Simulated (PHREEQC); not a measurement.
Solution (25 °C): 0.0049 mol Na2HAsO4, 0.00035 mol NaHCO3 and 0.00019 mol NaCl per kg of water. Closed to the air; pH follows from the charge balance.

All values are PHREEQC results (ion-association model, wateq4f.dat), not measurements.

Precipitation was switched off in this run.

Task: Order these C species by the share of C that they hold, largest first: NaHCO3, HCO3-, CO2, NaCO3-, CO3-2.

Result: HCO3- (93 %), CO3-2 (5.8 %), NaCO3- (0.69 %), NaHCO3 (0.42 %), CO2 (0.20 %)

The pH is 8.97 and the ionic strength 0.0152 mol/kgw.
